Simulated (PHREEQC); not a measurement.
Dissolve 21 mmol/kgw FeCl3 at 15 °C. Closed to the air; pH follows from the charge balance.

The numbers come from PHREEQC with the ion-association model, wateq4f.dat.

Problem. Give the saturation index SI = log(IAP/K) of Hematite (Fe2O3), Goethite (FeOOH), before anything precipitates. Which could form?

Solution. Hematite +10.90; Goethite +4.47. Supersaturated: Hematite, Goethite. (pH 2.21.)
